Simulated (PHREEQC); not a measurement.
PHREEQC input (Pitzer model, pitzer.dat):

```
SOLUTION 1
  temp 25
  units mol/kgw
  pH 7 charge
  S(6) 0.77
  Mg 0.77
  Cl 0.086
  K 0.086
  C(4) 1 CO2(g) -2
END
```

Output (species under 1e-10 mol/kgw left out):

```
Initial solution 1.

-----------------------------Solution composition------------------------------

	Elements           Molality       Moles

	C(4)              2.715e-04   2.715e-04  Equilibrium with CO2(g)
	Cl                8.600e-02   8.600e-02
	K                 8.600e-02   8.600e-02
	Mg                7.700e-01   7.700e-01
	S(6)              7.700e-01   7.700e-01

----------------------------Description of solution----------------------------

                                       pH  =   5.055      Charge balance
                                       pe  =   4.000
    Specific Conductance (µS/cm,  25°C)  = 47427
                        Density (g/cm³)  =   1.08963
                               Volume (L)  =   1.00870
                        Activity of water  =   0.983
                 Ionic strength (mol/kgw)  =   3.166e+00
                       Mass of water (kg)  =   1.000e+00
                 Total alkalinity (eq/kg)  =   1.642e-14
                       Total CO2 (mol/kg)  =   2.715e-04
                       Temperature (°C)  =  25.00
                  Electrical balance (eq)  =  -1.114e-09
 Percent error, 100*(Cat-|An|)/(Cat+|An|)  =  -0.00
                               Iterations  =  23
                         Gamma iterations  =   5
                      Osmotic coefficient  =   0.56470
                         Density of water  =   0.99704
                                  Total H  = 1.110125e+02
                                  Total O  = 5.858680e+01

----------------------------Distribution of species----------------------------

                                                    MacInnes  MacInnes
                                MacInnes       Log       Log       Log    mole V
   Species          Molality    Activity  Molality  Activity     Gamma  cm³/mol

   H+              1.479e-05   8.804e-06    -4.830    -5.055    -0.225      0.00
   OH-             5.122e-09   1.130e-09    -8.291    -8.947    -0.656      0.99
   H2O             5.551e+01   9.827e-01     1.744    -0.008     0.000     18.07
C(4)          2.715e-04
   CO2             2.269e-04   3.403e-04    -3.644    -3.468     0.176     34.43
   HCO3-           4.457e-05   1.730e-05    -4.351    -4.762    -0.411     31.63
   CO3-2           1.060e-08   8.998e-11    -7.975   -10.046    -2.071      4.63
   MgCO3           7.635e-09   7.635e-09    -8.117    -8.117     0.000    -17.09
Cl            8.600e-02
   Cl-             8.600e-02   4.906e-02    -1.066    -1.309    -0.244     19.59
K             8.600e-02
   K+              8.600e-02   4.678e-02    -1.066    -1.330    -0.264     10.87
Mg            7.700e-01
   Mg+2            7.700e-01   1.001e-01    -0.114    -0.999    -0.886    -19.05
   MgOH+           3.802e-08   1.735e-08    -7.420    -7.761    -0.341     (0)
   MgCO3           7.635e-09   7.635e-09    -8.117    -8.117     0.000    -17.09
S(6)          7.700e-01
   SO4-2           7.700e-01   2.293e-02    -0.114    -1.640    -1.526     23.08
   HSO4-           2.985e-05   1.923e-05    -4.525    -4.716    -0.191     41.65

------------------------------Saturation indices-------------------------------

  Phase               SI** log IAP   log K(298 K,   1 atm)

  Arcanite         -2.42     -4.30   -1.88  K2SO4
  Bischofite       -8.26     -3.66    4.59  MgCl2:6H2O
  Brucite          -8.01    -18.89  -10.88  Mg(OH)2
  Carnallite      -10.73     -6.30    4.42  KMgCl3:6H2O
  CO2(g)           -2.00     -3.47   -1.47  CO2	 Pressure   0.0 atm, phi 1.000
  Epsomite         -0.84     -2.69   -1.85  MgSO4:7H2O
  H2O(g)           -1.51     -0.01    1.50  H2O
  Hexahydrite      -1.12     -2.68   -1.57  MgSO4:6H2O
  Kainite          -5.11     -5.30   -0.19  KMgClSO4:3H2O
  Kalicinite       -6.49    -16.43   -9.94  KHCO3
  Kieserite        -2.38     -2.65   -0.27  MgSO4:H2O
  Leonhardite      -1.78     -2.67   -0.89  MgSO4:4H2O
  Leonite          -2.99     -6.97   -3.98  K2Mg(SO4)2:4H2O
  Magnesite        -3.21    -11.05   -7.83  MgCO3
  MgCl2_2H2O      -18.19     -3.63   14.56  MgCl2:2H2O
  MgCl2_4H2O      -10.63     -3.65    6.98  MgCl2:4H2O
  Misenite        -41.64    -52.45  -10.81  K8H6(SO4)7
  Pentahydrite     -1.39     -2.68   -1.28  MgSO4:5H2O
  Schoenite        -2.66     -6.98   -4.33  K2Mg(SO4)2:6H2O
  Sylvite          -3.54     -2.64    0.90  KCl

**For a gas, SI = log10(fugacity). Fugacity = pressure * phi / 1 atm.
  For ideal gases, phi = 1.
```

This is a speciation only: nothing precipitates in the calculation. In brines, pH and single-ion activities rest on the MacInnes convention. Rows of some solids may be left out of the saturation table. The pe isn't typed and stays at its default of 4, so the indices of metals, sulfur and redox gases mean little.
